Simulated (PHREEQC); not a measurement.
Make-up at 25 °C: 0.03 mol/kgw KHCO3 and 0.1 mol/kgw NaOH. Closed to the air; pH follows from the charge balance.

Model: ion-association model, wateq4f.dat, run in PHREEQC.

Problem. Give the saturation index SI = log(IAP/K) of Natron (Na2CO3:10H2O), Nahcolite (NaHCO3), before anything precipitates. Which could form?

Solution. Natron -3.22; Nahcolite -5.18. All of them are undersaturated. (pH 12.71.)
